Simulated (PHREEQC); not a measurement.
Consider water at 25 °C with 0.85 mol KCl, 0.051 mol H3BO3 and 0.062 mol NaCl per kg of water. Closed to the air; pH follows from the charge balance.

The numbers come from PHREEQC with the Pitzer model, pitzer.dat.

### Question
Give the saturation index SI = log(IAP/K) of Sylvite (KCl), Halite (NaCl), Boric_acid,s (B(OH)3), before anything precipitates. Which could form?

### Answer
Sylvite -1.44; Halite -3.23; Boric_acid,s -1.30. All of them are undersaturated. (pH 5.15.)

A positive SI says that a solid can form, not how fast.
